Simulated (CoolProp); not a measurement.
A single-stage vapour-compression cycle with the fluid: evaporating at 271.15 K (dew point), condensing at 303.15 K (bubble point), superheat 5 K, subcooling 2 K, compressor efficiency 0.6, no pressure losses. The same conditions are run with several fluids, on thermodynamics alone (safety and materials aside).

Computed with CoolProp (reference Helmholtz-energy equation of state of each fluid (R1123: Akasaka 2020; isobutene: Lemmon 2005; c-C4F8 (RC318): Platzer 1990; chlorine: Thol 2021; R1234ze(E): Thol 2016; R113: Marx 1992)). The equations of Platzer and Polt are older, rougher fits.

| fluid | cooling COP | pressure ratio | discharge temperature (K) | refrigerating effect (kJ/kg) | volumetric capacity (kJ/m³) |
|---|---|---|---|---|---|
| R1123 | ___ | 2.34 | 327.7 | 132 | 5790 |
| isobutene | ___ | 2.88 | 324.5 | 325 | 1020 |
| c-C4F8 (RC318) | 4.24 | 3.07 | 306.3 | 86.5 | 941 |
| chlorine | 4.47 | 2.57 | 388.9 | 241 | 2720 |
| R1234ze(E) | 4.42 | 2.88 | 320.4 | 149 | 1590 |
| R113 | ___ | 3.99 | 322.1 | 135 | 152 |

### Question
Fill in the missing entries.

### Answer

- R1123, cooling COP: 3.94
- isobutene, cooling COP: 4.56
- R113, cooling COP: 4.63
